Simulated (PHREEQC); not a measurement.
Part of a PHREEQC output (ion-association model, wateq4f.dat) (species under 1e-09 mol/kgw left out):

```
Initial solution 1.

-----------------------------Solution composition------------------------------

	Elements           Molality       Moles

	F                 2.830e-03   2.830e-03
	N(-3)             1.300e-04   1.300e-04

----------------------------Description of solution----------------------------

                                       pH  =   2.974      Charge balance
                                       pe  =   4.000
                        Activity of water  =   1.000
                 Ionic strength (mol/kgw)  =   1.232e-03
                       Mass of water (kg)  =   1.000e+00
                 Total alkalinity (eq/kg)  =  -2.700e-03
                       Temperature (°C)  =  15.00
                  Electrical balance (eq)  =  -1.356e-17
 Percent error, 100*(Cat-|An|)/(Cat+|An|)  =  -0.00
                               Iterations  =   7
                                  Total H  = 1.110157e+02
                                  Total O  = 5.550622e+01

----------------------------Distribution of species----------------------------

                                               Log       Log       Log    mole V
   Species          Molality    Activity  Molality  Activity     Gamma  cm³/mol

   H+              1.102e-03   1.062e-03    -2.958    -2.974    -0.016      0.00
   H2O             5.551e+01   9.999e-01     1.744    -0.000     0.000     18.03
F             2.830e-03
   HF              1.573e-03   1.574e-03    -2.803    -2.803     0.000     (0)
   F-              1.225e-03   1.178e-03    -2.912    -2.929    -0.017     (0)
   H2F2            9.175e-06   9.178e-06    -5.037    -5.037     0.000     (0)
   HF2-            6.758e-06   6.499e-06    -5.170    -5.187    -0.017     (0)
N(-3)         1.300e-04
   NH4+            1.300e-04   1.251e-04    -3.886    -3.903    -0.017     (0)

------------------------------Saturation indices-------------------------------

  Phase               SI** log IAP   log K(288 K,   1 atm)

  H2(g)           -13.95    -17.05   -3.11  H2
  H2O(g)           -1.78     -0.00    1.78  H2O
  NH3(g)          -12.47    -10.49    1.98  NH3
  O2(g)           -58.80    -61.61   -2.81  O2

**For a gas, SI = log10(fugacity). Fugacity = pressure * phi / 1 atm.
  For ideal gases, phi = 1.
```

### Question
What share of the F does its main species hold, and what mean charge does dissolved F carry?

### Answer
HF holds 56 % of the F; over all its species the charge per F is -0.44.

No solid was allowed to form. Complexes and solids missing from the database can't appear. Rows of some solids may be left out of the saturation table. The pe isn't typed and stays at its default of 4, so the indices of metals, sulfur and redox gases mean little. Solids whose constants lack an enthalpy keep their 25 °C log K in the table.
